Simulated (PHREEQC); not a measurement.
Part of a PHREEQC output (ion-association model, phreeqc.dat) (species under 1e-09 mol/kgw left out):

```
Initial solution 1.

-----------------------------Solution composition------------------------------

	Elements           Molality       Moles

	B                 1.880e-02   1.880e-02
	Cl                1.320e-01   1.320e-01
	Li                1.300e-01   1.300e-01
	Na                1.140e-02   1.140e-02

----------------------------Description of solution----------------------------

                                       pH  =   9.107      Charge balance
                                       pe  =   4.000
    Specific Conductance (µS/cm,  25°C)  = 12723
                        Density (g/cm³)  =   1.00138
                               Volume (L)  =   1.00561
                        Activity of water  =   0.995
                 Ionic strength (mol/kgw)  =   1.414e-01
                       Mass of water (kg)  =   1.000e+00
                 Total alkalinity (eq/kg)  =   9.400e-03
                       Temperature (°C)  =  25.00
                  Electrical balance (eq)  =  -1.430e-15
 Percent error, 100*(Cat-|An|)/(Cat+|An|)  =  -0.00
                               Iterations  =   7
                                  Total H  = 1.110595e+02
                                  Total O  = 5.556263e+01

----------------------------Distribution of species----------------------------

                                               Log       Log       Log    mole V
   Species          Molality    Activity  Molality  Activity     Gamma  cm³/mol

   OH-             1.752e-05   1.287e-05    -4.757    -4.890    -0.134     -3.63
   H2O             5.551e+01   9.950e-01     1.744    -0.002     0.000     18.07
B             1.880e-02
   H3BO3           9.418e-03   9.729e-03    -2.026    -2.012     0.014     39.23
   H2BO3-          9.382e-03   7.154e-03    -2.028    -2.145    -0.118     (0)
Cl            1.320e-01
   Cl-             1.320e-01   9.785e-02    -0.879    -1.009    -0.130     18.39
Li            1.300e-01
   Li+             1.300e-01   1.009e-01    -0.886    -0.996    -0.110     -1.09
Na            1.140e-02
   Na+             1.140e-02   8.729e-03    -1.943    -2.059    -0.116     -1.02

------------------------------Saturation indices-------------------------------

  Phase               SI** log IAP   log K(298 K,   1 atm)

  H2(g)           -26.26    -29.36   -3.10  H2
  H2O(g)           -1.50     -0.00    1.50  H2O
  Halite           -4.64     -3.07    1.57  NaCl
  O2(g)           -30.77    -33.66   -2.89  O2

**For a gas, SI = log10(fugacity). Fugacity = pressure * phi / 1 atm.
  For ideal gases, phi = 1.
```

Question: What share of the B does its main species hold, and what mean charge does dissolved B carry?

Answer: H3BO3 holds 50 % of the B; over all its species the charge per B is -0.50.

This is a speciation only: nothing precipitates in the calculation. Complexes and solids missing from the database can't appear. Rows of some solids may be left out of the saturation table. The pe isn't typed and stays at its default of 4, so the indices of metals, sulfur and redox gases mean little. The printed conductance leaves out ions that have no diffusion coefficient in the database.
